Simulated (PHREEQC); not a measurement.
PHREEQC input (ion-association model, phreeqc.dat):

```
SOLUTION 1
  temp 40
  units mol/kgw
  pH 7 charge
  Cl 0.0084
  Fe(3) 0.0028
  S(6) 0.2328
  Na 0.0056
END
```

Output (species under 1e-08 mol/kgw left out):

```
Initial solution 1.

-----------------------------Solution composition------------------------------

	Elements           Molality       Moles

	Cl                8.400e-03   8.400e-03
	Fe(3)             2.800e-03   2.800e-03
	Na                5.600e-03   5.600e-03
	S(6)              2.328e-01   2.328e-01

----------------------------Description of solution----------------------------

                                       pH  =   0.708      Charge balance
                                       pe  =   4.000
    Specific Conductance (µS/cm,  40°C)  = 105038
                        Density (g/cm³)  =   1.00629
                               Volume (L)  =   1.01702
                        Activity of water  =   0.992
                 Ionic strength (mol/kgw)  =   2.855e-01
                       Mass of water (kg)  =   1.000e+00
                 Total alkalinity (eq/kg)  =  -4.656e-01
                       Temperature (°C)  =  40.00
                  Electrical balance (eq)  =   6.149e-12
 Percent error, 100*(Cat-|An|)/(Cat+|An|)  =   0.00
                               Iterations  =  16
                                  Total H  = 1.114724e+02
                                  Total O  = 5.643742e+01

----------------------------Distribution of species----------------------------

                                               Log       Log       Log    mole V
   Species          Molality    Activity  Molality  Activity     Gamma  cm³/mol

   H+              2.513e-01   1.960e-01    -0.600    -0.708    -0.108      0.00
   H2O             5.551e+01   9.915e-01     1.744    -0.004     0.000     18.16
Cl            8.400e-03
   Cl-             8.390e-03   5.729e-03    -2.076    -2.242    -0.166     18.80
   FeCl+2          9.776e-06   2.487e-06    -5.010    -5.604    -0.595     (0)
   FeCl2+          5.698e-08   4.047e-08    -7.244    -7.393    -0.149     (0)
Fe(3)         2.800e-03
   FeHSO4+2        1.480e-03   4.165e-04    -2.830    -3.380    -0.551     (0)
   FeSO4+          1.085e-03   7.704e-04    -2.965    -3.113    -0.149     (0)
   Fe(SO4)2-       1.371e-04   9.987e-05    -3.863    -4.001    -0.138     (0)
   Fe+3            8.580e-05   9.140e-06    -4.067    -5.039    -0.973     (0)
   FeCl+2          9.776e-06   2.487e-06    -5.010    -5.604    -0.595     (0)
   FeOH+2          2.721e-06   6.921e-07    -5.565    -6.160    -0.595     (0)
   FeCl2+          5.698e-08   4.047e-08    -7.244    -7.393    -0.149     (0)
Na            5.600e-03
   Na+             5.431e-03   3.941e-03    -2.265    -2.404    -0.139     -0.23
   NaSO4-          1.685e-04   1.212e-04    -3.773    -3.917    -0.143     17.93
S(6)          2.328e-01
   HSO4-           2.072e-01   1.509e-01    -0.684    -0.821    -0.138     41.52
   SO4-2           2.262e-02   5.604e-03    -1.646    -2.252    -0.606     17.96
   FeHSO4+2        1.480e-03   4.165e-04    -2.830    -3.380    -0.551     (0)
   FeSO4+          1.085e-03   7.704e-04    -2.965    -3.113    -0.149     (0)
   NaSO4-          1.685e-04   1.212e-04    -3.773    -3.917    -0.143     17.93
   Fe(SO4)2-       1.371e-04   9.987e-05    -3.863    -4.001    -0.138     (0)

------------------------------Saturation indices-------------------------------

  Phase               SI** log IAP   log K(313 K,   1 atm)

  Fe(OH)3(a)       -7.82     -2.93    4.89  Fe(OH)3
  Goethite         -1.41     -2.92   -1.51  FeOOH
  H2(g)            -9.50    -12.63   -3.13  H2
  H2O(g)           -1.14     -0.00    1.14  H2O
  Halite           -6.23     -4.65    1.58  NaCl
  Hematite         -0.75     -5.84   -5.09  Fe2O3
  O2(g)           -59.54    -62.52   -2.98  O2

**For a gas, SI = log10(fugacity). Fugacity = pressure * phi / 1 atm.
  For ideal gases, phi = 1.
```

Precipitation was switched off in this run. At this temperature some constants are extrapolated from 25 °C, and those without enthalpy data are left unchanged. Rows of some solids may be left out of the saturation table. The pe isn't typed and stays at its default of 4, so the indices of metals, sulfur and redox gases mean little. Solids whose constants lack an enthalpy keep their 25 °C log K in the table.
